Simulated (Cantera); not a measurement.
Cantera run:

```python
import numpy as np
import cantera as ct

gas_names = """
    C CF CF2 CF3 CF4 C2 C2F2 C2F4 C3 C4 C5 F F2
""".split()
cond_names = """
    C(gr)
""".split()


# ... load() reads the species with a 1 bar reference pressure and builds the phases ...
atoms = {
    'C2F6': {'C': 2, 'F': 6},
    'F2': {'F': 2},
}
top_T = {'C(gr)': 4500}  # K; cautious upper limits of use, not melting points


# ... equilibrate(T, P, feed) seeds the gas with the atoms and calls Mixture.equilibrate('TP', solver="vcs", rtol=1e-11, max_steps=5000) ...
results = []
feed = {'C2F6': 1, 'F2': 0.064}  # mol
P = 13332.2  # Pa
for T in [2173, 2273, 2373, 2473, 2573, 2673, 2773, 2873, 2973, 3073, 3173, 3273, 3373]:
    mix = equilibrate(T, P, feed)
    results.append((T, P, feed, dict(zip(mix.species_names, mix.species_moles))))

top = {s: max(r[3][s] / sum(r[3][g] for g in gas_names) for r in results) for s in gas_names}
cols = sorted((s for s in top if top[s] > 0.0001), key=lambda s: -top[s])[:7]
seen = [c for c in cond_names if any(r[3].get(c, 0) > 1e-12 for r in results)]
print("log10 of partial pressures in bar; condensed amounts in mol")
print(f"{'T/K':>10s}" + "".join(f"{s[:9]:>10s}" for s in cols + seen))
for T, P, feed, n in results:
    ng = sum(n[g] for g in gas_names)
    print(f"{T:10.4g}" + "".join(f"{np.log10(max(n[s] / ng * P / 1e5, 1e-99)):10.3f}" for s in cols)
          + "".join(f"{n.get(c, 0):10.4g}" for c in seen))
```

Result:

```
log10 of partial pressures in bar; condensed amounts in mol
       T/K       CF4         F       CF2        CF        C3       CF3         C     C(gr)
      2173    -0.941    -2.523    -1.852    -4.516    -8.857    -2.776    -9.027    0.3847
      2273    -1.005    -2.203    -1.595    -4.025    -7.996    -2.587    -8.270    0.3101
      2373    -1.116    -1.924    -1.386    -3.590    -7.209    -2.454    -7.578    0.1901
      2473    -1.300    -1.688    -1.236    -3.210    -6.488    -2.394    -6.942   0.02365
      2573    -1.509    -1.428    -1.220    -3.023    -6.436    -2.419    -6.559         0
      2673    -1.862    -1.261    -1.220    -2.793    -5.994    -2.529    -6.074         0
      2773    -2.360    -1.186    -1.231    -2.509    -5.136    -2.722    -5.474         0
      2873    -2.917    -1.154    -1.261    -2.229    -4.177    -2.959    -4.862         0
      2973    -3.458    -1.099    -1.359    -2.061    -3.632    -3.225    -4.408    0.1424
      3073    -4.017    -1.057    -1.486    -1.930    -3.176    -3.519    -4.001    0.2586
      3173    -4.601    -1.033    -1.635    -1.823    -2.750    -3.839    -3.620    0.2302
      3273    -5.211    -1.021    -1.817    -1.753    -2.409    -4.191    -3.281         0
      3373    -5.823    -1.000    -2.044    -1.754    -2.316    -4.570    -3.039         0
```

Equilibrium computed with Cantera from the NASA thermochemical tables; the gas is ideal and each condensed phase is pure. The feed counts by its element totals alone. The tables' values for C2F4 are old estimates; treat these amounts as uncertain. Gases not in the tables: C2F6 and larger saturated fluorocarbons.
